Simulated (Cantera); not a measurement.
Cantera with NASA thermochemical tables; ideal gases at 1 bar, condensed phases pure. Values are per mole of reaction as written; species without (g) are pure solids or liquids, kept so even where they would boil at 1 bar.

2 HgO = O₂(g) + 2 Hg(g)

```csv
T (K),ΔH° (kJ),ΔS° (J/K),ΔG° (kJ),log10 K
300,(withheld),(withheld),(withheld),(withheld)
650,294.3,393.4,38.6,-3.11
675,293.4,392.0,28.8,-2.23
700,(withheld),(withheld),(withheld),(withheld)
725,(withheld),(withheld),(withheld),(withheld)
750,290.6,388.0,-0.4,0.03
775,289.6,386.7,-10.1,0.68
800,288.6,385.5,-19.7,1.29
825,287.6,384.2,-29.4,1.86
850,286.6,383.0,-39.0,2.39
875,285.6,381.8,-48.5,2.90
```

Q: Fill in the missing entries.

A: 
- 300, ΔH° (kJ): 304.3
- 300, ΔS° (J/K): 414.4
- 300, ΔG° (kJ): 180.0
- 300, log10 K: -31.34
- 700, ΔH° (kJ): 292.5
- 700, ΔS° (J/K): 390.6
- 700, ΔG° (kJ): 19.1
- 700, log10 K: -1.42
- 725, ΔH° (kJ): 291.5
- 725, ΔS° (J/K): 389.3
- 725, ΔG° (kJ): 9.3
- 725, log10 K: -0.67
